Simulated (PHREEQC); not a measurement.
PHREEQC input (ion-association model, phreeqc.dat):

```
SOLUTION 1
  temp 25
  units mol/kgw
  pH 7 charge
  Cl 0.0116
  Cu(2) 0.0058
  N(5) 1.2
  B 0.00022
  C(4) 1 CO2(g) 0
END
```

Output:

```
Initial solution 1.

-----------------------------Solution composition------------------------------

	Elements           Molality       Moles

	B                 2.200e-04   2.200e-04
	C(4)              2.560e-02   2.560e-02  Equilibrium with CO2(g)
	Cl                1.160e-02   1.160e-02
	Cu(2)             5.800e-03   5.800e-03
	N(5)              1.200e+00   1.200e+00

----------------------------Description of solution----------------------------

                                       pH  =   0.053      Charge balance
                                       pe  =   4.000
    Specific Conductance (µS/cm,  25°C)  = 306644
                        Density (g/cm³)  =   1.03544
                               Volume (L)  =   1.04066
                        Activity of water  =   0.958
                 Ionic strength (mol/kgw)  =   1.217e+00
                       Mass of water (kg)  =   1.000e+00
                 Total alkalinity (eq/kg)  =  -1.200e+00
                       Total CO2 (mol/kg)  =   2.560e-02
                       Temperature (°C)  =  25.00
                  Electrical balance (eq)  =   9.844e-10
 Percent error, 100*(Cat-|An|)/(Cat+|An|)  =   0.00
                               Iterations  =  10
                                  Total H  = 1.122131e+02
                                  Total O  = 5.915808e+01

----------------------------Distribution of species----------------------------

                                               Log       Log       Log    mole V
   Species          Molality    Activity  Molality  Activity     Gamma  cm³/mol

   H+              1.200e+00   8.854e-01     0.079    -0.053    -0.132      0.00
   OH-             1.940e-14   1.096e-14   -13.712   -13.960    -0.248     -1.77
   H2O             5.551e+01   9.585e-01     1.744    -0.018     0.000     18.07
B             2.200e-04
   H3BO3           2.200e-04   2.912e-04    -3.658    -3.536     0.122     39.23
   H2BO3-          2.282e-13   1.892e-13   -12.642   -12.723    -0.081     (0)
C(4)          2.560e-02
   CO2             2.557e-02   3.384e-02    -1.592    -1.471     0.122     34.43
   (CO2)2          1.588e-05   2.102e-05    -4.799    -4.677     0.122     68.87
   HCO3-           2.525e-08   1.629e-08    -7.598    -7.788    -0.190     28.50
   CuHCO3+         1.109e-08   9.198e-09    -7.955    -8.036    -0.081     (0)
   CuCO3           3.944e-15   5.220e-15   -14.404   -14.282     0.122     (0)
   CO3-2           4.979e-18   8.630e-19   -17.303   -18.064    -0.761     -0.65
   Cu(CO3)2-2      1.199e-29   5.672e-30   -28.921   -29.246    -0.325     (0)
Cl            1.160e-02
   Cl-             1.156e-02   6.931e-03    -1.937    -2.159    -0.222     19.03
   CuCl+           3.566e-05   2.101e-05    -4.448    -4.677    -0.230      2.68
   CuCl2           5.910e-08   7.822e-08    -7.228    -7.107     0.122     31.02
   CuCl3-          3.265e-12   1.924e-12   -11.486   -11.716    -0.230     (0)
   CuCl4-2         4.220e-16   6.682e-17   -15.375   -16.175    -0.800     (0)
Cu(2)         5.800e-03
   Cu+2            5.764e-03   1.126e-03    -2.239    -2.948    -0.709    -25.00
   CuCl+           3.566e-05   2.101e-05    -4.448    -4.677    -0.230      2.68
   CuCl2           5.910e-08   7.822e-08    -7.228    -7.107     0.122     31.02
   CuHCO3+         1.109e-08   9.198e-09    -7.955    -8.036    -0.081     (0)
   CuOH+           2.069e-11   1.219e-11   -10.684   -10.914    -0.230     (0)
   CuCl3-          3.265e-12   1.924e-12   -11.486   -11.716    -0.230     (0)
   CuCO3           3.944e-15   5.220e-15   -14.404   -14.282     0.122     (0)
   CuCl4-2         4.220e-16   6.682e-17   -15.375   -16.175    -0.800     (0)
   Cu2(OH)2+2      1.375e-16   6.506e-17   -15.862   -16.187    -0.325     (0)
   Cu(OH)2         2.084e-17   2.758e-17   -16.681   -16.559     0.122     (0)
   Cu(CO3)2-2      1.199e-29   5.672e-30   -28.921   -29.246    -0.325     (0)
   Cu(OH)3-        2.169e-30   1.799e-30   -29.664   -29.745    -0.081     (0)
   Cu(OH)4-2       0.000e+00   0.000e+00   -42.085   -42.411    -0.325     (0)
H(0)          8.387e-12
   H2              4.193e-12   5.550e-12   -11.377   -11.256     0.122     28.61
N(5)          1.200e+00
   NO3-            1.200e+00   6.450e-01     0.079    -0.190    -0.270     30.61
O(0)          0.000e+00
   O2              0.000e+00   0.000e+00   -70.027   -69.905     0.122     30.40

------------------------------Saturation indices-------------------------------

  Phase               SI** log IAP   log K(298 K,   1 atm)

  CO2(g)           -0.00     -1.47   -1.47  CO2	 Pressure   1.0 atm, phi 0.994
  H2(g)            -8.15    -11.26   -3.10  H2
  H2O(g)           -1.52     -0.02    1.50  H2O
  O2(g)           -67.01    -69.91   -2.89  O2

**For a gas, SI = log10(fugacity). Fugacity = pressure * phi / 1 atm.
  For ideal gases, phi = 1.
```

This is a speciation only: nothing precipitates in the calculation. The ionic strength is past about 0.7 mol/kgw, beyond the range of this activity model, so the values are rough. Rows of some solids may be left out of the saturation table. The pe isn't typed and stays at its default of 4, so the indices of metals, sulfur and redox gases mean little.
